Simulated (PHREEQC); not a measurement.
# Hard or scaling water

Dissolve 0.054 mol/kgw SrCl2, 5.7e-05 mol/kgw CO2 and 1.2e-06 mol/kgw H4SiO4 at 25 °C. Closed to the air; pH follows from the charge balance.

All values are PHREEQC results (ion-association model, wateq4f.dat), not measurements.

Give the saturation index SI = log(IAP/K) of SiO2(a) (SiO2), Chalcedony (SiO2), Quartz (SiO2), before anything precipitates. Which could form?

SiO2(a) -3.19; Chalcedony -2.35; Quartz -1.92. All of them are undersaturated. (pH 5.25.)
